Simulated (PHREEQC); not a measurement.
Predominance of Mn at 25 °C: total Mn 0.003 mol/kgw, in an inert sodium salt; pH is set by adding NaOH or an inert acid, and the ionic strength runs from 0.016 to 0.55 mol/kgw over the map. No CO2 enters from the air. The second axis is log10 of total C(4) in mol/kgw; Mn is present as Mn(2), closed to oxygen. Only these solids could form: Rhodochrosite, Pyrochroite.  Each point names the form that holds most of the Mn.

Model: ion-association model, wateq4f.dat, run in PHREEQC.

Problem. Which form predominates at each of these points? (1) pH 9.25, log total C(4) -1.5; (2) pH 5.5, log total C(4) -5.5; (3) pH 13, log total C(4) -1; (4) pH 13, log total C(4) -1.5; (5) pH 6.25, log total C(4) -6.5.

Solution. (1) Rhodochrosite (solid); (2) Mn+2; (3) Pyrochroite (solid); (4) Pyrochroite (solid); (5) Mn+2.

Phases and species missing from the database can't appear, and slow reactions may keep a real system off this map.
